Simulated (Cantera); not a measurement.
A perfectly stirred reactor is fed with 0.680 % C₂H₄, 0.827 % O₂, 98.5 % N₂, at 10.0 bar; it is held at 1375 K, and followed from long to short residence time.

Detailed kinetics in Cantera: GRI-Mech 3.0 (53 species, 325 reactions). GRI-Mech 3.0 was tuned for natural gas; its chemistry of ethylene as a main component is partial and can be far from experiment.

x: mole fraction; the columns are a selection and need not sum to one.

| τ (s) | x C₂H₄ | x O₂ | x CH₄ | x C₂H | x CH₃ | x HCO |
|---|---|---|---|---|---|---|
| 6.1 | 0.000135 | 6.51e-5 | 0.000994 | 7.15e-11 | (withheld) | 5.73e-11 |
| 1.0 | 0.000213 | 0.000159 | 0.000844 | 1.75e-10 | (withheld) | 1.98e-10 |
| 0.17 | 0.000369 | 0.000342 | 0.000700 | 4.51e-10 | (withheld) | 8.49e-10 |
| 0.027 | 0.000685 | 0.000723 | 0.000612 | 1.26e-9 | (withheld) | 4.59e-9 |
| 0.0045 | 0.00126 | 0.00149 | 0.000601 | 3.30e-9 | (withheld) | 2.59e-8 |
| 0.00074 | 0.00223 | 0.00294 | 0.000581 | 7.77e-9 | (withheld) | 1.37e-7 |
| 0.00012 | 0.00368 | 0.00504 | 0.000427 | 1.45e-8 | (withheld) | 5.44e-7 |

Question: What belongs in the gaps?

Answer: 
- 6.1, x CH₃: 9.76e-7
- 1.0, x CH₃: 1.86e-6
- 0.17, x CH₃: 3.56e-6
- 0.027, x CH₃: 7.27e-6
- 0.0045, x CH₃: 1.52e-5
- 0.00074, x CH₃: 3.10e-5
- 0.00012, x CH₃: 5.35e-5
